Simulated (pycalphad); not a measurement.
Computed with pycalphad from the COST 507 light-alloy database (1999), at 1 atm. The database dates from 1999; later assessments differ in places, in temperatures and in the compounds included. Phase fractions are per mole of atoms.

Give the equilibrium state of Al-15.49N (wt.%) at 1052 °C.

ALN, fraction 0.521, with 34.2 N wt.%; LIQUID, fraction 0.479, with 0.03 N wt.%.

Give the equilibrium state of Al-15.49N (wt.%) at 602 °C.


```
T = 875.00 K, P = 101325 Pa, N = 1 mol of atoms
G = -107688 J/mol, H = -68908 J/mol, S = 44.32 J/(mol K)  (SER reference)
chemical potentials (J/mol): Al -34404, N -315183
phase             fraction      x(Al)       x(N)
ALN                 0.5220     0.5000     0.5000
FCC_A1              0.4780     1.0000      1e-14
```

Database names, with the compositions (at.%) that they take in these runs: ALN: Al 50 N 50. FCC_A1 is fcc.
